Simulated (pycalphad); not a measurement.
Computed with pycalphad from the COST 507 light-alloy database (1999), at 1 atm. The database dates from 1999; later assessments differ in places, in temperatures and in the compounds included.

Which phases does V-5 at.% Zr hold at 1779 °C, with what compositions and amounts?

BCC_A2 with 2.2 at.% Zr and LIQUID with 10.9 at.% Zr. The lever rule gives (5 − 2.2)/(10.9 − 2.2) = 0.32 of LIQUID and 0.68 of BCC_A2.

Which phases does V-5 at.% Zr hold at 639 °C, with what compositions and amounts?

BCC_A2 with 0.39 at.% Zr and V2ZR with 33.3 at.% Zr. The lever rule gives (5 − 0.4)/(33.3 − 0.4) = 0.14 of V2ZR and 0.86 of BCC_A2.

Which phases does V-21 at.% Zr hold at 1652 °C, with what compositions and amounts?

BCC_A2 with 3.5 at.% Zr and LIQUID with 23.0 at.% Zr. The lever rule gives (21 − 3.5)/(23.0 − 3.5) = 0.90 of LIQUID and 0.10 of BCC_A2.

Which phases does V-15 at.% Zr hold at 734 °C, with what compositions and amounts?

BCC_A2 with 0.65 at.% Zr and V2ZR with 33.3 at.% Zr. The lever rule gives (15 − 0.7)/(33.3 − 0.7) = 0.44 of V2ZR and 0.56 of BCC_A2.

Database names, with the compositions (at.%) that they take in these runs: V2ZR: V 67 Zr 33. BCC_A2 is bcc.
